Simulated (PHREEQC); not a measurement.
Part of a PHREEQC output (ion-association model, wateq4f.dat) (species under 1e-09 mol/kgw left out):

```
Initial solution 1.

-----------------------------Solution composition------------------------------

	Elements           Molality       Moles

	F                 1.872e-03   1.872e-03
	K                 7.200e-05   7.200e-05
	Si                9.900e-05   9.900e-05

----------------------------Description of solution----------------------------

                                       pH  =   3.243      Charge balance
                                       pe  =   4.000
                        Activity of water  =   1.000
                 Ionic strength (mol/kgw)  =   6.610e-04
                       Mass of water (kg)  =   1.000e+00
                 Total alkalinity (eq/kg)  =  -1.800e-03
                       Temperature (°C)  =  66.00
                  Electrical balance (eq)  =  -4.617e-16
 Percent error, 100*(Cat-|An|)/(Cat+|An|)  =  -0.00
                               Iterations  =   8
                                  Total H  = 1.110146e+02
                                  Total O  = 5.550661e+01

----------------------------Distribution of species----------------------------

                                               Log       Log       Log    mole V
   Species          Molality    Activity  Molality  Activity     Gamma  cm³/mol

   H+              5.889e-04   5.713e-04    -3.230    -3.243    -0.013      0.00
   H2O             5.551e+01   1.000e+00     1.744    -0.000     0.000     18.38
F             1.872e-03
   HF              1.206e-03   1.206e-03    -2.919    -2.919     0.000     (0)
   F-              6.574e-04   6.368e-04    -3.182    -3.196    -0.014     (0)
   HF2-            3.482e-06   3.373e-06    -5.458    -5.472    -0.014     (0)
   H2F2            7.756e-07   7.757e-07    -6.110    -6.110     0.000     (0)
   SiF6-2          4.372e-08   3.857e-08    -7.359    -7.414    -0.055     (0)
K             7.200e-05
   K+              7.200e-05   6.975e-05    -4.143    -4.156    -0.014     (0)
Si            9.900e-05
   H4SiO4          9.896e-05   9.897e-05    -4.005    -4.004     0.000     (0)
   SiF6-2          4.372e-08   3.857e-08    -7.359    -7.414    -0.055     (0)

------------------------------Saturation indices-------------------------------

  Phase               SI** log IAP   log K(339 K,   1 atm)

  Chalcedony       -0.87     -4.00   -3.13  SiO2
  Cristobalite     -0.90     -4.00   -3.10  SiO2
  H2(g)           -14.49    -17.79   -3.31  H2
  H2O(g)           -0.58     -0.00    0.58  H2O
  O2(g)           -42.08    -45.16   -3.08  O2
  Quartz           -0.55     -4.00   -3.45  SiO2
  Silicagel        -1.38     -4.00   -2.62  SiO2
  SiO2(a)          -1.59     -4.00   -2.42  SiO2

**For a gas, SI = log10(fugacity). Fugacity = pressure * phi / 1 atm.
  For ideal gases, phi = 1.
```

### Question
What share of the F does its main species hold, and what mean charge does dissolved F carry?

### Answer
HF holds 64 % of the F; over all its species the charge per F is -0.35.

No solid was allowed to form. Constants without temperature data keep their 25 °C values here. SiF6-2 is the database's only silicon fluoride. Rows of some solids may be left out of the saturation table. The pe isn't typed and stays at its default of 4, so the indices of metals, sulfur and redox gases mean little. Solids whose constants lack an enthalpy keep their 25 °C log K in the table.
